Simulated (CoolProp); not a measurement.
Diethyl ether at 293.15 K and 0.0436 MPa is throttled through a valve to 0.018 MPa with no heat exchange. Each further row changes one setting.

Model: reference Helmholtz-energy equation of state, Thol 2014, in CoolProp.

| case | temperature change (K) | final density (kg/m³) |
|---|---|---|
| as stated | -1.2 | 0.555 |
| outlet pressure 0.0054 MPa | -1.8 | (withheld) |
| outlet pressure 0.0234 MPa | (withheld) | (withheld) |

Question: Fill in the missing entries.

Answer: 
- outlet pressure 0.0054 MPa, final density (kg/m³): 0.166
- outlet pressure 0.0234 MPa, temperature change (K): -1.0
- outlet pressure 0.0234 MPa, final density (kg/m³): 0.723
